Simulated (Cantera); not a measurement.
# Dilute partial oxidation

An isothermal, constant-pressure homogeneous reactor starts with C2H6 : O2 : N2 = 0.0066 : 0.019 : 1 (molar parts), at 1575 K and 15.0 bar.

Detailed kinetics in Cantera: GRI-Mech 3.0 (53 species, 325 reactions). The pressure lies above the range GRI-Mech 3.0 was tuned for (to about 10 atm). The temperature is held fixed by assumption; the heat of reaction is taken as removed at once.

| t (s) | x C2H6 | x O2 | x CH4 | x CH2 | x CH2O | x NO | x C2H4 |
|---|---|---|---|---|---|---|---|
| 2.00e-6 | 0.00632 | 0.0185 | 8.74e-6 | 2.53e-8 | 2.79e-6 | 1.38e-12 | 3.89e-5 |
| 1.10e-5 | 0.00335 | 0.0175 | 0.000299 | 6.47e-7 | 0.000220 | 3.62e-9 | 0.00225 |
| 6.03e-5 | 4.14e-6 | 0.00501 | 0.000486 | 1.96e-6 | 2.68e-5 | 7.80e-7 | 6.87e-5 |
| 0.000331 | <1e-12 | 1.11e-5 | 4.50e-9 | 6.84e-12 | 4.55e-10 | 4.80e-6 | <1e-12 |
| 0.00182 | <1e-12 | 1.59e-7 | 1.47e-9 | <1e-12 | 1.33e-10 | 4.60e-6 | <1e-12 |
| 0.0100 | <1e-12 | 6.02e-9 | 1.22e-9 | <1e-12 | 1.03e-10 | 4.23e-6 | <1e-12 |
| 0.0549 | <1e-12 | 1.21e-10 | 1.14e-9 | <1e-12 | 9.89e-11 | 3.67e-6 | <1e-12 |
| 0.302 | <1e-12 | 4.52e-11 | 9.48e-10 | <1e-12 | 9.88e-11 | 2.15e-6 | <1e-12 |
| 1.66 | <1e-12 | 4.04e-11 | 3.91e-10 | <1e-12 | 9.84e-11 | 7.27e-7 | <1e-12 |
| 9.10 | <1e-12 | 4.02e-11 | 7.55e-12 | <1e-12 | 9.83e-11 | 6.37e-7 | <1e-12 |
| 50.0 | <1e-12 | 4.02e-11 | 3.90e-12 | <1e-12 | 9.83e-11 | 3.88e-7 | <1e-12 |
x: mole fraction; the columns are a selection and need not sum to one.

Equilibrium at this temperature and pressure: C2H6 <1e-12, O2 4.01e-11, CH4 4.06e-12, CH2 <1e-12, CH2O 9.84e-11, NO 2.67e-8, C2H4 <1e-12 (gas phase only).
